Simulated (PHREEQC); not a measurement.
PHREEQC input (ion-association model, wateq4f.dat):

```
SOLUTION 1
  temp 55
  units mol/kgw
  pH 7 charge
  F 0.1513
  Si 0.024
  N(-3) 0.048
  B 0.0012
  Cl 0.0085
END
```

Output:

```
Initial solution 1.

-----------------------------Solution composition------------------------------

	Elements           Molality       Moles

	B                 1.200e-03   1.200e-03
	Cl                8.500e-03   8.500e-03
	F                 1.513e-01   1.513e-01
	N(-3)             4.800e-02   4.800e-02
	Si                2.400e-02   2.400e-02

----------------------------Description of solution----------------------------

                                       pH  =   2.185      Charge balance
                                       pe  =   4.000
                        Activity of water  =   0.998
                 Ionic strength (mol/kgw)  =   7.868e-02
                       Mass of water (kg)  =   1.000e+00
                 Total alkalinity (eq/kg)  =  -1.118e-01
                       Temperature (°C)  =  55.00
                  Electrical balance (eq)  =   2.746e-11
 Percent error, 100*(Cat-|An|)/(Cat+|An|)  =   0.00
                               Iterations  =  11
                                  Total H  = 1.112275e+02
                                  Total O  = 5.551167e+01

----------------------------Distribution of species----------------------------

                                               Log       Log       Log    mole V
   Species          Molality    Activity  Molality  Activity     Gamma  cm³/mol

   H+              7.884e-03   6.524e-03    -2.103    -2.185    -0.082      0.00
   OH-             1.407e-11   1.081e-11   -10.852   -10.966    -0.114     (0)
   H2O             5.551e+01   9.983e-01     1.744    -0.001     0.000     18.28
B             1.200e-03
   BF4-            9.368e-04   7.061e-04    -3.028    -3.151    -0.123     (0)
   H3BO3           1.720e-04   1.752e-04    -3.764    -3.757     0.008     (0)
   BF3OH-          6.473e-05   4.879e-05    -4.189    -4.312    -0.123     (0)
   BF2(OH)2-       2.640e-05   1.990e-05    -4.578    -4.701    -0.123     (0)
   BF(OH)3-        6.935e-08   5.227e-08    -7.159    -7.282    -0.123     (0)
   H2BO3-          3.371e-11   2.541e-11   -10.472   -10.595    -0.123     (0)
Cl            8.500e-03
   Cl-             8.500e-03   6.553e-03    -2.071    -2.184    -0.113     (0)
F             1.513e-01
   SiF6-2          2.280e-02   8.810e-03    -1.642    -2.055    -0.413     (0)
   HF              9.579e-03   9.754e-03    -2.019    -2.011     0.008     (0)
   BF4-            9.368e-04   7.061e-04    -3.028    -3.151    -0.123     (0)
   F-              7.328e-04   5.634e-04    -3.135    -3.249    -0.114     (0)
   H2F2            7.778e-05   7.920e-05    -4.109    -4.101     0.008     (0)
   BF3OH-          6.473e-05   4.879e-05    -4.189    -4.312    -0.123     (0)
   HF2-            3.128e-05   2.405e-05    -4.505    -4.619    -0.114     (0)
   BF2(OH)2-       2.640e-05   1.990e-05    -4.578    -4.701    -0.123     (0)
   BF(OH)3-        6.935e-08   5.227e-08    -7.159    -7.282    -0.123     (0)
H(0)          4.511e-16
   H2              2.256e-16   2.297e-16   -15.647   -15.639     0.008     (0)
N(-3)         4.800e-02
   NH4+            4.800e-02   3.764e-02    -1.319    -1.424    -0.106     (0)
   NH3             2.237e-08   2.237e-08    -7.650    -7.650     0.000     (0)
O(0)          0.000e+00
   O2              0.000e+00   0.000e+00   -52.315   -52.307     0.008     (0)
Si            2.400e-02
   SiF6-2          2.280e-02   8.810e-03    -1.642    -2.055    -0.413     (0)
   H4SiO4          1.204e-03   1.226e-03    -2.919    -2.912     0.008     (0)
   H3SiO4-         8.500e-11   6.595e-11   -10.071   -10.181    -0.110     (0)
   H2SiO4-2        8.924e-21   3.531e-21   -20.049   -20.452    -0.403     (0)

------------------------------Saturation indices-------------------------------

  Phase               SI** log IAP   log K(328 K,   1 atm)

  Chalcedony        0.32     -2.91   -3.23  SiO2
  Cristobalite      0.31     -2.91   -3.22  SiO2
  H2(g)           -12.37    -15.64   -3.27  H2
  H2O(g)           -0.81     -0.00    0.80  H2O
  NH3(g)           -8.87     -7.65    1.22  NH3
  O2(g)           -49.26    -52.31   -3.05  O2
  Quartz            0.67     -2.91   -3.58  SiO2
  Silicagel        -0.19     -2.91   -2.72  SiO2
  SiO2(a)          -0.42     -2.91   -2.49  SiO2

**For a gas, SI = log10(fugacity). Fugacity = pressure * phi / 1 atm.
  For ideal gases, phi = 1.
```

No solid was allowed to form. Examples of supersaturated solids here: Quartz (slow to form), Chalcedony (slow to form). Others may be too. At this temperature some constants are extrapolated from 25 °C, and those without enthalpy data are left unchanged. SiF6-2 is the database's only silicon fluoride. Real BF4- forms and hydrolyses slowly; the run takes it at equilibrium. Rows of some solids may be left out of the saturation table. The pe isn't typed and stays at its default of 4, so the indices of metals, sulfur and redox gases mean little. Solids whose constants lack an enthalpy keep their 25 °C log K in the table.
